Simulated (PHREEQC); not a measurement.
PHREEQC input (ion-association model, wateq4f.dat):

```
SOLUTION 1
  temp 25
  units mol/kgw
  pH 7 charge
  S(6) 0.13
  Na 0.13
  N(-3) 0.0001
  Cl 0.24
  Li 0.24
END
```

Output:

```
Initial solution 1.

-----------------------------Solution composition------------------------------

	Elements           Molality       Moles

	Cl                2.400e-01   2.400e-01
	Li                2.400e-01   2.400e-01
	N(-3)             1.000e-04   1.000e-04
	Na                1.300e-01   1.300e-01
	S(6)              1.300e-01   1.300e-01

----------------------------Description of solution----------------------------

                                       pH  =   1.321      Charge balance
                                       pe  =   4.000
                        Activity of water  =   0.987
                 Ionic strength (mol/kgw)  =   4.621e-01
                       Mass of water (kg)  =   1.000e+00
                 Total alkalinity (eq/kg)  =  -1.299e-01
                       Temperature (°C)  =  25.00
                  Electrical balance (eq)  =  -6.696e-12
 Percent error, 100*(Cat-|An|)/(Cat+|An|)  =  -0.00
                               Iterations  =   8
                                  Total H  = 1.111427e+02
                                  Total O  = 5.602622e+01

----------------------------Distribution of species----------------------------

                                               Log       Log       Log    mole V
   Species          Molality    Activity  Molality  Activity     Gamma  cm³/mol

   H+              6.232e-02   4.780e-02    -1.205    -1.321    -0.115      0.00
   OH-             3.235e-13   2.066e-13   -12.490   -12.685    -0.195     (0)
   H2O             5.551e+01   9.866e-01     1.744    -0.006     0.000     18.07
Cl            2.400e-01
   Cl-             2.400e-01   1.558e-01    -0.620    -0.807    -0.188     (0)
H(0)          2.909e-14
   H2              1.454e-14   1.618e-14   -13.837   -13.791     0.046     (0)
Li            2.400e-01
   Li+             2.298e-01   1.634e-01    -0.639    -0.787    -0.148     (0)
   LiSO4-          1.016e-02   6.965e-03    -1.993    -2.157    -0.164     (0)
N(-3)         1.000e-04
   NH4+            8.817e-05   6.451e-05    -4.055    -4.190    -0.136     (0)
   NH4SO4-         1.183e-05   8.115e-06    -4.927    -5.091    -0.164     (0)
   NH3             7.691e-13   7.691e-13   -12.114   -12.114     0.000     (0)
Na            1.300e-01
   Na+             1.238e-01   8.796e-02    -0.907    -1.056    -0.148     (0)
   NaSO4-          6.182e-03   4.305e-03    -2.209    -2.366    -0.157     (0)
O(0)          0.000e+00
   O2              0.000e+00   0.000e+00   -64.856   -64.809     0.046     (0)
S(6)          1.300e-01
   HSO4-           6.758e-02   4.538e-02    -1.170    -1.343    -0.173     (0)
   SO4-2           4.607e-02   9.765e-03    -1.337    -2.010    -0.674     (0)
   LiSO4-          1.016e-02   6.965e-03    -1.993    -2.157    -0.164     (0)
   NaSO4-          6.182e-03   4.305e-03    -2.209    -2.366    -0.157     (0)
   NH4SO4-         1.183e-05   8.115e-06    -4.927    -5.091    -0.164     (0)

------------------------------Saturation indices-------------------------------

  Phase               SI** log IAP   log K(298 K,   1 atm)

  H2(g)           -10.64    -13.79   -3.15  H2
  H2O(g)           -1.52     -0.01    1.51  H2O
  Halite           -3.45     -1.86    1.58  NaCl
  Mirabilite       -3.07     -4.18   -1.11  Na2SO4:10H2O
  NH3(g)          -13.88    -12.11    1.77  NH3
  O2(g)           -61.92    -64.81   -2.89  O2
  Thenardite       -3.94     -4.12   -0.18  Na2SO4

**For a gas, SI = log10(fugacity). Fugacity = pressure * phi / 1 atm.
  For ideal gases, phi = 1.
```

No solid was allowed to form. Rows of some solids may be left out of the saturation table. The pe isn't typed and stays at its default of 4, so the indices of metals, sulfur and redox gases mean little.
